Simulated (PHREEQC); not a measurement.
Part of a PHREEQC output (ion-association model, wateq4f.dat) (species under 1e-09 mol/kgw left out):

```
Initial solution 1.

-----------------------------Solution composition------------------------------

	Elements           Molality       Moles

	Cl                4.740e-02   4.740e-02
	Na                3.800e-02   3.800e-02
	Ni                4.700e-03   4.700e-03
	S(6)              1.900e-04   1.900e-04

----------------------------Description of solution----------------------------

                                       pH  =   3.492      Charge balance
                                       pe  =   4.000
                        Activity of water  =   0.998
                 Ionic strength (mol/kgw)  =   5.199e-02
                       Mass of water (kg)  =   1.000e+00
                 Total alkalinity (eq/kg)  =  -3.800e-04
                       Temperature (°C)  =  20.00
                  Electrical balance (eq)  =   9.727e-15
 Percent error, 100*(Cat-|An|)/(Cat+|An|)  =   0.00
                               Iterations  =   7
                                  Total H  = 1.110128e+02
                                  Total O  = 5.550698e+01

----------------------------Distribution of species----------------------------

                                               Log       Log       Log    mole V
   Species          Molality    Activity  Molality  Activity     Gamma  cm³/mol

   H+              3.776e-04   3.222e-04    -3.423    -3.492    -0.069      0.00
   H2O             5.551e+01   9.985e-01     1.744    -0.001     0.000     18.05
Cl            4.740e-02
   Cl-             4.711e-02   3.824e-02    -1.327    -1.417    -0.091     (0)
   NiCl+           2.340e-04   1.920e-04    -3.631    -3.717    -0.086     (0)
   NiCl2           2.634e-05   2.666e-05    -4.579    -4.574     0.005     (0)
Na            3.800e-02
   Na+             3.799e-02   3.124e-02    -1.420    -1.505    -0.085     (0)
   NaSO4-          1.260e-05   1.042e-05    -4.900    -4.982    -0.082     (0)
Ni            4.700e-03
   Ni+2            4.414e-03   1.999e-03    -2.355    -2.699    -0.344     (0)
   NiCl+           2.340e-04   1.920e-04    -3.631    -3.717    -0.086     (0)
   NiCl2           2.634e-05   2.666e-05    -4.579    -4.574     0.005     (0)
   NiSO4           2.535e-05   2.565e-05    -4.596    -4.591     0.005     (0)
S(6)          1.900e-04
   SO4-2           1.497e-04   6.876e-05    -3.825    -4.163    -0.338     (0)
   NiSO4           2.535e-05   2.565e-05    -4.596    -4.591     0.005     (0)
   NaSO4-          1.260e-05   1.042e-05    -4.900    -4.982    -0.082     (0)
   HSO4-           2.361e-06   1.936e-06    -5.627    -5.713    -0.086     (0)

------------------------------Saturation indices-------------------------------

  Phase               SI** log IAP   log K(293 K,   1 atm)

  Bunsenite        -8.47      4.28   12.75  NiO
  H2(g)           -14.98    -18.11   -3.13  H2
  H2O(g)           -1.64     -0.00    1.64  H2O
  Halite           -4.49     -2.92    1.57  NaCl
  Mirabilite       -5.83     -7.18   -1.35  Na2SO4:10H2O
  Morenosite       -4.47     -6.87   -2.40  NiSO4:7H2O
  Ni(OH)2          -6.14      4.28   10.42  Ni(OH)2
  Ni4(OH)6SO4     -26.01      5.99   32.00  Ni4(OH)6SO4
  O2(g)           -54.94    -57.80   -2.85  O2
  Retgersite       -4.81     -6.87   -2.05  NiSO4:6H2O
  Thenardite       -7.00     -7.17   -0.17  Na2SO4

**For a gas, SI = log10(fugacity). Fugacity = pressure * phi / 1 atm.
  For ideal gases, phi = 1.
```

Task: What share of the Ni does its main species hold, and what mean charge does dissolved Ni carry?

Result: Ni+2 holds 94 % of the Ni; over all its species the charge per Ni is 1.93.

No solid was allowed to form. Rows of some solids may be left out of the saturation table. The pe isn't typed and stays at its default of 4, so the indices of metals, sulfur and redox gases mean little.
